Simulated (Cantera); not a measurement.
A freely propagating, adiabatic, planar premixed flame of C₂H₆ : O₂ : N₂ = 1 : 4.73 : 17.8 (molar parts), equivalence ratio 0.74, unburnt at 350 K and 100.0 Torr; multicomponent+Soret transport, grid criteria slope 0.08 and curve 0.16, no radiation.

Computed with Cantera and GRI-Mech 3.0 (53 species, 325 reactions). Burning velocities carry a grid error of a few per cent, more on coarse grids.

Q: Predict: laminar burning velocity; thermal thickness; peak x(H₂); peak x(H₂O₂); peak x(H).

A: 
```
Quantity                      Value
------------------------  ---------
laminar burning velocity  55.2 cm/s
thermal thickness           2.49 mm
peak x(H₂)                   0.0123
peak x(H₂O₂)                3.63e-5
peak x(H)                   0.00794
```
